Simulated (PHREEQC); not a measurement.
0.16 g of hydrous ferric oxide (600 m²/g; 0.2 weak and 0.005 strong sites per Fe, Dzombak-Morel constants, diffuse double layer) in 1 kg of water with 0.005 mol/kgw of an inert sodium salt and 5.5e-06 mol/kgw CuSO4 and 5.1e-07 mol/kgw CdCl2, at 25 °C; the pH is set by adding NaOH or the inert anion's acid. Oxygen is held at 0.21 atm. No CO2 enters from the air. Nothing may precipitate in this run.

Base run: PHREEQC, ion-association model, wateq4f.dat. Each further column changes one thing. The table gives Cu sorbed (%).

```json
[
 {"pH": "3", "base": "0.0", "no electrostatic term (-no_edl)": "0.0", "background salt from 0.005 to 0.0005 mol/kgw": "0.0", "oxide from 0.16 to 0.8 g/kgw": "0.1", "0.00016 mol/kgw SrCl2 added": "0.0"},
 {"pH": "3.67", "base": "0.4", "no electrostatic term (-no_edl)": "0.7", "background salt from 0.005 to 0.0005 mol/kgw": "0.3", "oxide from 0.16 to 0.8 g/kgw": "2.1", "0.00016 mol/kgw SrCl2 added": "0.4"},
 {"pH": "4.33", "base": "5.8", "no electrostatic term (-no_edl)": "12.2", "background salt from 0.005 to 0.0005 mol/kgw": "4.3", "oxide from 0.16 to 0.8 g/kgw": "23.3", "0.00016 mol/kgw SrCl2 added": "5.9"},
 {"pH": "5", "base": "43.9", "no electrostatic term (-no_edl)": "69.8", "background salt from 0.005 to 0.0005 mol/kgw": "38.5", "oxide from 0.16 to 0.8 g/kgw": "81.0", "0.00016 mol/kgw SrCl2 added": "44.0"},
 {"pH": "5.67", "base": "90.6", "no electrostatic term (-no_edl)": "97.7", "background salt from 0.005 to 0.0005 mol/kgw": "89.5", "oxide from 0.16 to 0.8 g/kgw": "98.5", "0.00016 mol/kgw SrCl2 added": "90.6"},
 {"pH": "6.33", "base": "99.3", "no electrostatic term (-no_edl)": "99.9", "background salt from 0.005 to 0.0005 mol/kgw": "99.3", "oxide from 0.16 to 0.8 g/kgw": "99.9", "0.00016 mol/kgw SrCl2 added": "99.3"},
 {"pH": "7.67", "base": "99.9", "no electrostatic term (-no_edl)": "100.0", "background salt from 0.005 to 0.0005 mol/kgw": "99.9", "oxide from 0.16 to 0.8 g/kgw": "100.0", "0.00016 mol/kgw SrCl2 added": "99.9"},
 {"pH": "8.33", "base": "99.9", "no electrostatic term (-no_edl)": "99.9", "background salt from 0.005 to 0.0005 mol/kgw": "99.9", "oxide from 0.16 to 0.8 g/kgw": "100.0", "0.00016 mol/kgw SrCl2 added": "99.7"},
 {"pH": "9", "base": "99.9", "no electrostatic term (-no_edl)": "99.1", "background salt from 0.005 to 0.0005 mol/kgw": "99.9", "oxide from 0.16 to 0.8 g/kgw": "100.0", "0.00016 mol/kgw SrCl2 added": "99.5"},
 {"pH": "9.67", "base": "99.9", "no electrostatic term (-no_edl)": "89.2", "background salt from 0.005 to 0.0005 mol/kgw": "99.9", "oxide from 0.16 to 0.8 g/kgw": "100.0", "0.00016 mol/kgw SrCl2 added": "98.0"},
 {"pH": "10.33", "base": "99.9", "no electrostatic term (-no_edl)": "36.8", "background salt from 0.005 to 0.0005 mol/kgw": "99.9", "oxide from 0.16 to 0.8 g/kgw": "100.0", "0.00016 mol/kgw SrCl2 added": "89.9"},
 {"pH": "11", "base": "99.8", "no electrostatic term (-no_edl)": "3.1", "background salt from 0.005 to 0.0005 mol/kgw": "99.9", "oxide from 0.16 to 0.8 g/kgw": "100.0", "0.00016 mol/kgw SrCl2 added": "63.0"}
]
```

The database's constant for dissolved Cu(OH)2 is higher than later reviews accept. The oxide is taken as insoluble; below pH 4 it would dissolve.
